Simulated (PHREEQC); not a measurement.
PHREEQC input (ion-association model, wateq4f.dat):

```
SOLUTION 1
  temp 3.5
  units mol/kgw
  pH 7 charge
  F 0.11144
  Ag 0.11
  B 0.00036
END
```

Output (species under 1e-08 mol/kgw left out):

```
Initial solution 1.

-----------------------------Solution composition------------------------------

	Elements           Molality       Moles

	Ag                1.100e-01   1.100e-01
	B                 3.600e-04   3.600e-04
	F                 1.114e-01   1.114e-01

----------------------------Description of solution----------------------------

                                       pH  =   5.119      Charge balance
                                       pe  =   4.000
                        Activity of water  =   0.997
                 Ionic strength (mol/kgw)  =   9.292e-02
                       Mass of water (kg)  =   1.000e+00
                 Total alkalinity (eq/kg)  =  -1.440e-03
                       Temperature (°C)  =   3.50
                  Electrical balance (eq)  =   4.079e-17
 Percent error, 100*(Cat-|An|)/(Cat+|An|)  =   0.00
                               Iterations  =   8
                                  Total H  = 1.110135e+02
                                  Total O  = 5.550658e+01

----------------------------Distribution of species----------------------------

                                               Log       Log       Log    mole V
   Species          Molality    Activity  Molality  Activity     Gamma  cm³/mol

   H+              9.127e-06   7.601e-06    -5.040    -5.119    -0.079      0.00
   H2O             5.551e+01   9.965e-01     1.744    -0.002     0.000     18.02
Ag            1.100e-01
   Ag+             9.291e-02   7.355e-02    -1.032    -1.133    -0.101     (0)
   AgF             1.709e-02   1.746e-02    -1.767    -1.758     0.009     (0)
B             3.600e-04
   BF4-            1.647e-04   1.248e-04    -3.783    -3.904    -0.120     (0)
   BF2(OH)2-       7.871e-05   5.964e-05    -4.104    -4.224    -0.120     (0)
   BF3OH-          7.191e-05   5.449e-05    -4.143    -4.264    -0.120     (0)
   H3BO3           4.341e-05   4.434e-05    -4.362    -4.353     0.009     (0)
   BF(OH)3-        1.307e-06   9.902e-07    -5.884    -6.004    -0.120     (0)
F             1.114e-01
   F-              9.244e-02   7.149e-02    -1.034    -1.146    -0.112     (0)
   AgF             1.709e-02   1.746e-02    -1.767    -1.758     0.009     (0)
   HF              5.518e-04   5.638e-04    -3.258    -3.249     0.009     (0)
   BF4-            1.647e-04   1.248e-04    -3.783    -3.904    -0.120     (0)
   HF2-            1.591e-04   1.231e-04    -3.798    -3.910    -0.112     (0)
   BF2(OH)2-       7.871e-05   5.964e-05    -4.104    -4.224    -0.120     (0)
   BF3OH-          7.191e-05   5.449e-05    -4.143    -4.264    -0.120     (0)
   H2F2            1.694e-06   1.731e-06    -5.771    -5.762     0.009     (0)
   BF(OH)3-        1.307e-06   9.902e-07    -5.884    -6.004    -0.120     (0)

------------------------------Saturation indices-------------------------------

  Phase               SI** log IAP   log K(276 K,   1 atm)

  Ag2O             -5.20      7.97   13.17  Ag2O
  AgF:4H2O         -2.59     -2.29    0.31  AgF:4H2O
  AgMetal           9.81     -5.13  -14.95  Ag
  H2(g)           -18.24    -21.29   -3.05  H2
  H2O(g)           -2.11     -0.00    2.11  H2O
  O2(g)           -54.59    -57.28   -2.70  O2

**For a gas, SI = log10(fugacity). Fugacity = pressure * phi / 1 atm.
  For ideal gases, phi = 1.
```

Precipitation was switched off in this run. Away from 25 °C the constants follow the database's enthalpies or fits; those with neither stay at their 25 °C values. Real BF4- forms and hydrolyses slowly; the run takes it at equilibrium. Rows of some solids may be left out of the saturation table. The pe isn't typed and stays at its default of 4, so the indices of metals, sulfur and redox gases mean little. Solids whose constants lack an enthalpy keep their 25 °C log K in the table.
